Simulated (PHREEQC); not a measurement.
PHREEQC input (ion-association model, phreeqc.dat):

```
SOLUTION 1
  temp 25
  units mmol/kgw
  pH 7 charge
  F 3.4
  N(-3) 0.15
  Si 0.28
END
```

Output (species under 1e-12 mol/kgw left out):

```
Initial solution 1.

-----------------------------Solution composition------------------------------

	Elements           Molality       Moles

	F                 3.400e-03   3.400e-03
	N(-3)             1.500e-04   1.500e-04
	Si                2.800e-04   2.800e-04

----------------------------Description of solution----------------------------

                                       pH  =   2.966      Charge balance
                                       pe  =   4.000
    Specific Conductance (µS/cm,  25°C)  = 443
                        Density (g/cm³)  =   0.99710
                               Volume (L)  =   1.00300
                        Activity of water  =   1.000
                 Ionic strength (mol/kgw)  =   1.438e-03
                       Mass of water (kg)  =   1.000e+00
                 Total alkalinity (eq/kg)  =  -3.250e-03
                       Temperature (°C)  =  25.00
                  Electrical balance (eq)  =   3.037e-15
 Percent error, 100*(Cat-|An|)/(Cat+|An|)  =   0.00
                               Iterations  =  14
                                  Total H  = 1.110161e+02
                                  Total O  = 5.550669e+01

----------------------------Distribution of species----------------------------

                                               Log       Log       Log    mole V
   Species          Molality    Activity  Molality  Activity     Gamma  cm³/mol

   H+              1.126e-03   1.082e-03    -2.949    -2.966    -0.017      0.00
   OH-             9.764e-12   9.356e-12   -11.010   -11.029    -0.019     -4.10
   H2O             5.551e+01   9.999e-01     1.744    -0.000     0.000     18.07
F             3.400e-03
   HF              1.472e-03   1.472e-03    -2.832    -2.832     0.000     12.50
   F-              9.470e-04   9.074e-04    -3.024    -3.042    -0.019     -1.31
   SiF6-2          1.618e-04   1.368e-04    -3.791    -3.864    -0.073     42.60
   HF2-            5.347e-06   5.125e-06    -5.272    -5.290    -0.018     22.07
N(-3)         1.500e-04
   NH4+            1.500e-04   1.437e-04    -3.824    -3.843    -0.019     17.97
   NH3             7.566e-11   7.568e-11   -10.121   -10.121     0.000     24.42
Si            2.800e-04
   SiF6-2          1.618e-04   1.368e-04    -3.791    -3.864    -0.073     42.60
   H4SiO4          1.182e-04   1.182e-04    -3.927    -3.927     0.000     52.08
   H3SiO4-         1.682e-11   1.612e-11   -10.774   -10.793    -0.018     27.98

------------------------------Saturation indices-------------------------------

  Phase               SI** log IAP   log K(298 K,   1 atm)

  Chalcedony       -0.38     -3.93   -3.55  SiO2
  H2(g)           -13.98    -17.08   -3.10  H2
  H2O(g)           -1.50     -0.00    1.50  H2O
  NH3(g)          -11.92    -10.12    1.80  NH3
  O2(g)           -55.32    -58.22   -2.89  O2
  Quartz            0.05     -3.93   -3.98  SiO2
  SiO2(a)          -1.22     -3.93   -2.71  SiO2

**For a gas, SI = log10(fugacity). Fugacity = pressure * phi / 1 atm.
  For ideal gases, phi = 1.
```

No solid was allowed to form. SiF6-2 is the database's only silicon fluoride. Rows of some solids may be left out of the saturation table. The pe isn't typed and stays at its default of 4, so the indices of metals, sulfur and redox gases mean little. The printed conductance leaves out ions that have no diffusion coefficient in the database.
